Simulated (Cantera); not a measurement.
A Cantera script and what it prints.

```python
import numpy as np
import cantera as ct

gas_names = """
    Fe FeO Fe(OH)2 H HO2 H2 H2O H2O2 O OH O2 O3
""".split()
cond_names = """
    Fe(a) Fe(c) Fe(d) Fe(L) FeO(s) FeO(L) Fe(OH)2(s) Fe(OH)3(s) Fe2O3(s) Fe3O4(s) H2O(s) H2O(L)
""".split()


# ... load() reads the species with a 1 bar reference pressure and builds the phases ...
atoms = {
    'Fe2O3': {'Fe': 2, 'O': 3},
    'O2': {'O': 2},
    'H2O': {'H': 2, 'O': 1},
}
top_T = {'Fe2O3(s)': 1830, 'Fe3O4(s)': 1870}  # K; cautious upper limits of use, not melting points


# ... equilibrate(T, P, feed) seeds the gas with the atoms and calls Mixture.equilibrate('TP', solver="vcs", rtol=1e-11, max_steps=5000) ...
results = []
P = 101325  # Pa
for T in [1225, 1275, 1325, 1375, 1425, 1475, 1525, 1575, 1625, 1675]:
    for m in [0.48, 0.58, 0.71, 0.86, 1.1, 1.3, 1.6, 1.9, 2.3, 2.8, 3.4, 4.2, 5.1]:
        feed = {'Fe2O3': 1, 'O2': 0.1, 'H2O': m}  # mol
        mix = equilibrate(T, P, feed)
        results.append((T, P, feed, dict(zip(mix.species_names, mix.species_moles))))

for T, P, feed, n in results:
    print(f"{T:7g} {feed['H2O']:10.4g}  " + (" + ".join(c for c in cond_names if n.get(c, 0) > 1e-12) or "gas only"))
```

Result:

```
   1225       0.48  Fe2O3(s)
   1225       0.58  Fe2O3(s)
   1225       0.71  Fe2O3(s)
   1225       0.86  Fe2O3(s)
   1225        1.1  Fe2O3(s)
   1225        1.3  Fe2O3(s)
   1225        1.6  Fe2O3(s)
   1225        1.9  Fe2O3(s)
   1225        2.3  Fe2O3(s)
   1225        2.8  Fe2O3(s)
   1225        3.4  Fe2O3(s)
   1225        4.2  Fe2O3(s)
   1225        5.1  Fe2O3(s)
   1275       0.48  Fe2O3(s)
   1275       0.58  Fe2O3(s)
   1275       0.71  Fe2O3(s)
   1275       0.86  Fe2O3(s)
   1275        1.1  Fe2O3(s)
   1275        1.3  Fe2O3(s)
   1275        1.6  Fe2O3(s)
   1275        1.9  Fe2O3(s)
   1275        2.3  Fe2O3(s)
   1275        2.8  Fe2O3(s)
   1275        3.4  Fe2O3(s)
   1275        4.2  Fe2O3(s)
   1275        5.1  Fe2O3(s)
   1325       0.48  Fe2O3(s)
   1325       0.58  Fe2O3(s)
   1325       0.71  Fe2O3(s)
   1325       0.86  Fe2O3(s)
   1325        1.1  Fe2O3(s)
   1325        1.3  Fe2O3(s)
   1325        1.6  Fe2O3(s)
   1325        1.9  Fe2O3(s)
   1325        2.3  Fe2O3(s)
   1325        2.8  Fe2O3(s)
   1325        3.4  Fe2O3(s)
   1325        4.2  Fe2O3(s)
   1325        5.1  Fe2O3(s)
   1375       0.48  Fe2O3(s)
   1375       0.58  Fe2O3(s)
   1375       0.71  Fe2O3(s)
   1375       0.86  Fe2O3(s)
   1375        1.1  Fe2O3(s)
   1375        1.3  Fe2O3(s)
   1375        1.6  Fe2O3(s)
   1375        1.9  Fe2O3(s)
   1375        2.3  Fe2O3(s)
   1375        2.8  Fe2O3(s)
   1375        3.4  Fe2O3(s)
   1375        4.2  Fe2O3(s)
   1375        5.1  Fe2O3(s)
   1425       0.48  Fe2O3(s)
   1425       0.58  Fe2O3(s)
   1425       0.71  Fe2O3(s)
   1425       0.86  Fe2O3(s)
   1425        1.1  Fe2O3(s)
   1425        1.3  Fe2O3(s)
   1425        1.6  Fe2O3(s)
   1425        1.9  Fe2O3(s)
   1425        2.3  Fe2O3(s)
   1425        2.8  Fe2O3(s)
   1425        3.4  Fe2O3(s)
   1425        4.2  Fe2O3(s)
   1425        5.1  Fe2O3(s)
   1475       0.48  Fe2O3(s)
   1475       0.58  Fe2O3(s)
   1475       0.71  Fe2O3(s)
   1475       0.86  Fe2O3(s)
   1475        1.1  Fe2O3(s)
   1475        1.3  Fe2O3(s)
   1475        1.6  Fe2O3(s)
   1475        1.9  Fe2O3(s)
   1475        2.3  Fe2O3(s)
   1475        2.8  Fe2O3(s)
   1475        3.4  Fe2O3(s)
   1475        4.2  Fe2O3(s)
   1475        5.1  Fe2O3(s)
   1525       0.48  Fe2O3(s)
   1525       0.58  Fe2O3(s)
   1525       0.71  Fe2O3(s)
   1525       0.86  Fe2O3(s)
   1525        1.1  Fe2O3(s)
   1525        1.3  Fe2O3(s)
   1525        1.6  Fe2O3(s)
   1525        1.9  Fe2O3(s)
   1525        2.3  Fe2O3(s)
   1525        2.8  Fe2O3(s)
   1525        3.4  Fe2O3(s)
   1525        4.2  Fe2O3(s)
   1525        5.1  Fe2O3(s)
   1575       0.48  Fe2O3(s)
   1575       0.58  Fe2O3(s)
   1575       0.71  Fe2O3(s)
   1575       0.86  Fe2O3(s)
   1575        1.1  Fe2O3(s)
   1575        1.3  Fe2O3(s)
   1575        1.6  Fe2O3(s)
   1575        1.9  Fe2O3(s)
   1575        2.3  Fe2O3(s)
   1575        2.8  Fe2O3(s)
   1575        3.4  Fe2O3(s) + Fe3O4(s)
   1575        4.2  Fe2O3(s) + Fe3O4(s)
   1575        5.1  Fe2O3(s) + Fe3O4(s)
   1625       0.48  Fe2O3(s)
   1625       0.58  Fe2O3(s)
   1625       0.71  Fe2O3(s)
   1625       0.86  Fe2O3(s)
   1625        1.1  Fe2O3(s) + Fe3O4(s)
   1625        1.3  Fe2O3(s) + Fe3O4(s)
   1625        1.6  Fe2O3(s) + Fe3O4(s)
   1625        1.9  Fe2O3(s) + Fe3O4(s)
   1625        2.3  Fe2O3(s) + Fe3O4(s)
   1625        2.8  Fe3O4(s)
   1625        3.4  Fe3O4(s)
   1625        4.2  Fe3O4(s)
   1625        5.1  Fe3O4(s)
   1675       0.48  Fe2O3(s) + Fe3O4(s)
   1675       0.58  Fe2O3(s) + Fe3O4(s)
   1675       0.71  Fe2O3(s) + Fe3O4(s)
   1675       0.86  Fe3O4(s)
   1675        1.1  Fe3O4(s)
   1675        1.3  Fe3O4(s)
   1675        1.6  Fe3O4(s)
   1675        1.9  Fe3O4(s)
   1675        2.3  Fe3O4(s)
   1675        2.8  Fe3O4(s)
   1675        3.4  Fe3O4(s)
   1675        4.2  Fe3O4(s)
   1675        5.1  Fe3O4(s)
```

Equilibrium computed with Cantera from the NASA thermochemical tables; the gas is ideal and each condensed phase is pure. Mutual solubility and eutectic melting of coexisting phases are not modelled.
